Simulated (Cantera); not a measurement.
Cantera run, input and output.

```python
import numpy as np
import cantera as ct

gas = ct.Solution("gri30.yaml")
gas.TPX = 1248, 790000, {'C3H8': 1, 'O2': 15.6, 'N2': 147}
reactor = ct.IdealGasConstPressureReactor(gas, energy="on", clone=False)
net = ct.ReactorNet([reactor])
net.rtol, net.atol = 1e-08, 1e-16
show = ['C3H8', 'O2', 'CO2', 'HCO', 'CH2O', 'H2O2']
times = np.geomspace(1e-06, 3, 11)

steps = ct.SolutionArray(gas, extra=["t"])
rows = []
print(f"{'t/s':>10s}{'T/K':>9s}{'P/Pa':>11s}" + "".join(f"{s:>11s}" for s in show))
for t in times:
    while net.time < t:
        t_next = net.step()
        steps.append(gas.state, t=t_next)
    rows.append([np.interp(t, steps.t, y) for y in (steps.T, steps.P, *steps(*show).X.T)])
    print(f"{t:10.3e}{rows[-1][0]:9.1f}{rows[-1][1]:11.4g}" + "".join(f"{x:11.3e}" for x in rows[-1][2:]))
rate = np.gradient(steps.T, steps.t)
print("integrator steps:", len(steps.t))
if steps.T.max() > steps.T[0] + 200:
    print(f"time of steepest temperature rise: {steps.t[rate.argmax()]:.4e} s")
gas.TPX = 1248, 790000, {'C3H8': 1, 'O2': 15.6, 'N2': 147}
gas.equilibrate("HP")
print(f"equilibrium (HP): T = {gas.T:.1f} K  " + "  ".join(f"{s} {gas[s].X[0]:.3e}" for s in show))
```

Output:

```
       t/s      T/K       P/Pa       C3H8         O2        CO2        HCO       CH2O       H2O2
 1.000e-06   1248.0    7.9e+05  6.112e-03  9.535e-02  7.437e-14  1.182e-15  4.721e-10  7.639e-11
 4.443e-06   1248.0    7.9e+05  6.112e-03  9.535e-02  6.426e-12  2.795e-14  1.214e-08  2.928e-09
 1.974e-05   1248.0    7.9e+05  6.108e-03  9.535e-02  4.052e-10  1.029e-12  4.102e-07  6.032e-08
 8.773e-05   1247.9    7.9e+05  6.061e-03  9.532e-02  5.388e-08  1.016e-10  1.513e-05  3.686e-07
 3.898e-04   1248.5    7.9e+05  5.727e-03  9.513e-02  7.573e-07  1.149e-09  1.291e-04  5.706e-07
 1.732e-03   1596.0    7.9e+05 -6.821e-38  6.453e-02  1.781e-02  2.147e-12  7.278e-15  8.133e-08
 7.696e-03   1600.1    7.9e+05  1.912e-43  6.439e-02  1.823e-02  6.085e-17  1.598e-17  6.320e-09
 3.420e-02   1600.1    7.9e+05  4.668e-48  6.439e-02  1.823e-02  4.175e-17  1.416e-17  6.205e-09
 1.519e-01   1600.1    7.9e+05  2.468e-49  6.439e-02  1.823e-02  4.175e-17  9.549e-18  6.205e-09
 6.752e-01   1600.1    7.9e+05 -5.674e-52  6.439e-02  1.823e-02  4.174e-17  1.888e-18  6.205e-09
 3.000e+00   1600.1    7.9e+05 -7.986e-56  6.439e-02  1.823e-02  4.173e-17  3.968e-19  6.204e-09
integrator steps: 1800
time of steepest temperature rise: 1.1794e-03 s
equilibrium (HP): T = 1597.2 K  C3H8 9.593e-78  O2 6.382e-02  CO2 1.823e-02  HCO 3.899e-17  CH2O 3.724e-19  H2O2 6.088e-09
```

Computed with Cantera and GRI-Mech 3.0 (53 species, 325 reactions). GRI-Mech 3.0 was tuned for natural gas; its chemistry of propane as a main component is partial and can be far from experiment.
